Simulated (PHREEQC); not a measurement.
Part of a PHREEQC output (ion-association model, wateq4f.dat) (species under 1e-09 mol/kgw left out):

```
Initial solution 1.

-----------------------------Solution composition------------------------------

	Elements           Molality       Moles

	Cl                7.000e-03   7.000e-03
	Cu(2)             3.200e-03   3.200e-03
	Na                6.000e-04   6.000e-04

----------------------------Description of solution----------------------------

                                       pH  =   5.027      Charge balance
                                       pe  =   4.000
                        Activity of water  =   1.000
                 Ionic strength (mol/kgw)  =   1.011e-02
                       Mass of water (kg)  =   1.000e+00
                 Total alkalinity (eq/kg)  =   6.846e-17
                       Temperature (°C)  =  25.00
                  Electrical balance (eq)  =   1.324e-16
 Percent error, 100*(Cat-|An|)/(Cat+|An|)  =   0.00
                               Iterations  =  10
                                  Total H  = 1.110125e+02
                                  Total O  = 5.550623e+01

----------------------------Distribution of species----------------------------

                                               Log       Log       Log    mole V
   Species          Molality    Activity  Molality  Activity     Gamma  cm³/mol

   H+              1.029e-05   9.393e-06    -4.988    -5.027    -0.040      0.00
   OH-             1.185e-09   1.066e-09    -8.926    -8.972    -0.046     (0)
   H2O             5.551e+01   9.998e-01     1.744    -0.000     0.000     18.07
Cl            7.000e-03
   Cl-             6.960e-03   6.263e-03    -2.157    -2.203    -0.046     (0)
   CuCl+           3.974e-05   3.580e-05    -4.401    -4.446    -0.045     (0)
   CuCl2           1.201e-07   1.204e-07    -6.920    -6.919     0.001     (0)
Cu(2)         3.200e-03
   Cu+2            3.150e-03   2.124e-03    -2.502    -2.673    -0.171     (0)
   CuCl+           3.974e-05   3.580e-05    -4.401    -4.446    -0.045     (0)
   Cu2(OH)2+2      3.387e-06   2.237e-06    -5.470    -5.650    -0.180     (0)
   CuOH+           2.509e-06   2.261e-06    -5.600    -5.646    -0.045     (0)
   Cu(OH)2         5.016e-07   5.028e-07    -6.300    -6.299     0.001     (0)
   CuCl2           1.201e-07   1.204e-07    -6.920    -6.919     0.001     (0)
Na            6.000e-04
   Na+             6.000e-04   5.415e-04    -3.222    -3.266    -0.045     (0)

------------------------------Saturation indices-------------------------------

  Phase               SI** log IAP   log K(298 K,   1 atm)

  Atacamite         0.19      7.53    7.34  Cu2(OH)3Cl
  Cu(OH)2          -1.26      7.38    8.64  Cu(OH)2
  H2(g)           -18.05    -21.20   -3.15  H2
  H2O(g)           -1.51     -0.00    1.51  H2O
  Halite           -7.05     -5.47    1.58  NaCl
  Melanothallite  -10.81     -7.08    3.73  CuCl2
  O2(g)           -47.08    -49.97   -2.89  O2
  Tenorite         -0.24      7.38    7.62  CuO

**For a gas, SI = log10(fugacity). Fugacity = pressure * phi / 1 atm.
  For ideal gases, phi = 1.
```

**Question.** What share of the Cu does its main species hold, and what mean charge does dissolved Cu carry?

**Answer.** Cu+2 holds 98 % of the Cu; over all its species the charge per Cu is 1.98.

Precipitation was switched off in this run. Examples of supersaturated solids here: Atacamite. Others may be too. Rows of some solids may be left out of the saturation table. The pe isn't typed and stays at its default of 4, so the indices of metals, sulfur and redox gases mean little.
